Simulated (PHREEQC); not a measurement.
Part of a PHREEQC output (ion-association model, wateq4f.dat) (species under 1e-09 mol/kgw left out):

```
Initial solution 1.

-----------------------------Solution composition------------------------------

	Elements           Molality       Moles

	F                 4.336e-02   4.336e-02
	N(-3)             2.000e-02   2.000e-02
	P                 1.200e-01   1.200e-01
	Si                5.600e-04   5.600e-04

----------------------------Description of solution----------------------------

                                       pH  =   1.861      Charge balance
                                       pe  =   4.000
                        Activity of water  =   0.997
                 Ionic strength (mol/kgw)  =   3.662e-02
                       Mass of water (kg)  =   1.000e+00
                 Total alkalinity (eq/kg)  =  -1.434e-01
                       Temperature (°C)  =  65.00
                  Electrical balance (eq)  =   2.057e-12
 Percent error, 100*(Cat-|An|)/(Cat+|An|)  =   0.00
                               Iterations  =  10
                                  Total H  = 1.114736e+02
                                  Total O  = 5.598622e+01

----------------------------Distribution of species----------------------------

                                               Log       Log       Log    mole V
   Species          Molality    Activity  Molality  Activity     Gamma  cm³/mol

   H+              1.606e-02   1.377e-02    -1.794    -1.861    -0.067      0.00
   H2O             5.551e+01   9.967e-01     1.744    -0.001     0.000     18.37
F             4.336e-02
   HF              3.710e-02   3.742e-02    -1.431    -1.427     0.004     (0)
   F-              1.021e-03   8.367e-04    -2.991    -3.077    -0.086     (0)
   H2F2            7.714e-04   7.779e-04    -3.113    -3.109     0.004     (0)
   SiF6-2          5.596e-04   2.680e-04    -3.252    -3.572    -0.320     (0)
   HF2-            1.678e-04   1.376e-04    -3.775    -3.861    -0.086     (0)
N(-3)         2.000e-02
   NH4+            2.000e-02   1.654e-02    -1.699    -1.782    -0.083     (0)
   NH3             8.155e-09   8.155e-09    -8.089    -8.089     0.000     (0)
P             1.200e-01
   H3PO4           8.624e-02   8.698e-02    -1.064    -1.061     0.004     (0)
   H2PO4-          3.375e-02   2.818e-02    -1.472    -1.550    -0.078     (0)
   HPO4-2          3.234e-07   1.548e-07    -6.490    -6.810    -0.320     (0)
Si            5.600e-04
   SiF6-2          5.596e-04   2.680e-04    -3.252    -3.572    -0.320     (0)
   H4SiO4          3.609e-07   3.640e-07    -6.443    -6.439     0.004     (0)

------------------------------Saturation indices-------------------------------

  Phase               SI** log IAP   log K(338 K,   1 atm)

  Chalcedony       -3.29     -6.44   -3.14  SiO2
  Cristobalite     -3.33     -6.44   -3.11  SiO2
  H2(g)           -11.72    -15.02   -3.30  H2
  H2O(g)           -0.60     -0.00    0.60  H2O
  NH3(g)           -9.15     -8.09    1.06  NH3
  O2(g)           -47.87    -50.95   -3.08  O2
  Quartz           -2.97     -6.44   -3.46  SiO2
  Silicagel        -3.80     -6.44   -2.63  SiO2
  SiO2(a)          -4.01     -6.44   -2.42  SiO2

**For a gas, SI = log10(fugacity). Fugacity = pressure * phi / 1 atm.
  For ideal gases, phi = 1.
```

**Question.** What share of the P does its main species hold, and what mean charge does dissolved P carry?

**Answer.** H3PO4 holds 72 % of the P; over all its species the charge per P is -0.28.

Precipitation was switched off in this run. H3PO4, which wateq4f.dat lacks, is added to it with the constant of phreeqc.dat. At this temperature some constants are extrapolated from 25 °C, and those without enthalpy data are left unchanged. SiF6-2 is the database's only silicon fluoride. Rows of some solids may be left out of the saturation table. The pe isn't typed and stays at its default of 4, so the indices of metals, sulfur and redox gases mean little. Solids whose constants lack an enthalpy keep their 25 °C log K in the table.
